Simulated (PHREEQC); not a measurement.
Dissolve 4.4 mmol/kgw Ag2SO4 and 1.6 mmol/kgw KBr at 90 °C. Closed to the air; pH follows from the charge balance.

Computed with PHREEQC (ion-association model, wateq4f.dat).

Give the saturation index SI = log(IAP/K) of Bromyrite (AgBr), Ag2O (Ag2O), before anything precipitates. Which could form?

Bromyrite +2.57; Ag2O -2.89. Supersaturated: Bromyrite. (pH 6.38.)

At this temperature some constants are extrapolated from 25 °C, and those without enthalpy data are left unchanged.
